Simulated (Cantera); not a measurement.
What does this Cantera script print?

```python
import numpy as np
import cantera as ct

gas = ct.Solution("gri30.yaml")
gas.TPX = 500, 34000, {'C2H6': 1, 'O2': 5.15, 'N2': 19.4}
inlet = ct.Reservoir(gas, clone=True)
gas.equilibrate("HP")  # start burning
reactor = ct.IdealGasConstPressureReactor(gas, energy="on", clone=False)
exhaust = ct.Reservoir(gas, clone=True)
tau = [0.21, 0.063, 0.019, 0.0056, 0.0017, 0.0005, 0.00015, 4.4e-05, 1.3e-05, 3.9e-06][0]
for a, b in ((inlet, reactor), (reactor, exhaust)):
    ct.MassFlowController(a, b, mdot=lambda t: reactor.mass / tau)
net = ct.ReactorNet([reactor])
show = ['C2H6', 'O2', 'NO', 'C2H4', 'HCN', 'OH', 'CH2']

rows = []
print(f"{'tau/s':>10s}{'T/K':>9s}" + "".join(f"{s:>11s}" for s in show))
for tau in [0.21, 0.063, 0.019, 0.0056, 0.0017, 0.0005, 0.00015, 4.4e-05, 1.3e-05, 3.9e-06]:
    net.initial_time = 0.0
    net.advance(30 * tau)
    before = gas.X
    net.advance(40 * tau)
    drift = np.max(np.abs(gas.X - before) / (gas.X + 1e-9))
    rows.append([gas.T, *gas[show].X, drift])
    print(f"{tau:10.3e}{gas.T:9.1f}" + "".join(f"{x:11.3e}" for x in gas[show].X))
```

Output:

```
     tau/s      T/K       C2H6         O2         NO       C2H4        HCN         OH        CH2
 2.100e-01   1962.7  5.150e-07  6.313e-02  2.374e-04  1.283e-06  1.502e-08  3.237e-03  3.907e-08
 6.300e-02   1937.5  1.303e-06  6.358e-02  1.221e-04  2.560e-06  1.465e-08  4.298e-03  9.757e-08
 1.900e-02   1896.5  3.221e-06  6.440e-02  5.882e-05  4.301e-06  1.809e-08  5.440e-03  2.339e-07
 5.600e-03   1836.7  8.380e-06  6.580e-02  2.930e-05  6.655e-06  3.136e-08  6.381e-03  5.453e-07
 1.700e-03   1762.7  2.346e-05  6.816e-02  1.606e-05  1.086e-05  6.356e-08  6.753e-03  1.248e-06
 5.000e-04   1671.4  8.680e-05  7.374e-02  7.348e-06  2.683e-05  1.556e-07  6.108e-03  3.471e-06
 1.500e-04    500.0  3.914e-02  2.016e-01 -2.905e-20 -9.193e-17 -1.164e-20 -1.216e-29 -1.036e-32
 4.400e-05    500.0  3.914e-02  2.016e-01 -6.909e-24 -2.187e-20 -2.770e-24 -9.486e-34 -3.720e-35
 1.300e-05    500.0  3.914e-02  2.016e-01 -4.364e-25 -1.381e-21 -1.749e-25 -1.553e-34 -3.320e-36
 3.900e-06    500.0  3.914e-02  2.016e-01 -2.757e-26 -8.725e-23 -1.105e-26 -8.664e-36 -6.012e-37
```

Computed with Cantera and GRI-Mech 3.0 (53 species, 325 reactions).
